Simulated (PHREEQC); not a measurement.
PHREEQC input (ion-association model, phreeqc.dat):

```
SOLUTION 1
  temp 25
  units mmol/kgw
  pH 7 charge
  F 19
  Li 19
END
```

Output (species under 1e-12 mol/kgw left out):

```
Initial solution 1.

-----------------------------Solution composition------------------------------

	Elements           Molality       Moles

	F                 1.900e-02   1.900e-02
	Li                1.900e-02   1.900e-02

----------------------------Description of solution----------------------------

                                       pH  =   7.688      Charge balance
                                       pe  =   4.000
    Specific Conductance (µS/cm,  25°C)  = 1618
                        Density (g/cm³)  =   0.99758
                               Volume (L)  =   1.00292
                        Activity of water  =   0.999
                 Ionic strength (mol/kgw)  =   1.900e-02
                       Mass of water (kg)  =   1.000e+00
                 Total alkalinity (eq/kg)  =  -3.575e-16
                       Temperature (°C)  =  25.00
                  Electrical balance (eq)  =  -1.996e-13
 Percent error, 100*(Cat-|An|)/(Cat+|An|)  =  -0.00
                               Iterations  =   4
                                  Total H  = 1.110124e+02
                                  Total O  = 5.550622e+01

----------------------------Distribution of species----------------------------

                                               Log       Log       Log    mole V
   Species          Molality    Activity  Molality  Activity     Gamma  cm³/mol

   OH-             5.665e-07   4.926e-07    -6.247    -6.307    -0.061     -3.99
   H+              2.304e-08   2.053e-08    -7.638    -7.688    -0.050      0.00
   H2O             5.551e+01   9.994e-01     1.744    -0.000     0.000     18.07
F             1.900e-02
   F-              1.900e-02   1.652e-02    -1.721    -1.782    -0.061     -1.22
   HF              5.065e-07   5.088e-07    -6.295    -6.293     0.002     12.50
   HF2-            3.693e-08   3.225e-08    -7.433    -7.491    -0.059     22.16
Li            1.900e-02
   Li+             1.900e-02   1.673e-02    -1.721    -1.777    -0.055     -1.31

------------------------------Saturation indices-------------------------------

  Phase               SI** log IAP   log K(298 K,   1 atm)

  H2(g)           -23.42    -26.53   -3.10  H2
  H2O(g)           -1.50     -0.00    1.50  H2O
  O2(g)           -36.44    -39.33   -2.89  O2

**For a gas, SI = log10(fugacity). Fugacity = pressure * phi / 1 atm.
  For ideal gases, phi = 1.
```

No solid was allowed to form. Rows of some solids may be left out of the saturation table. The pe isn't typed and stays at its default of 4, so the indices of metals, sulfur and redox gases mean little.
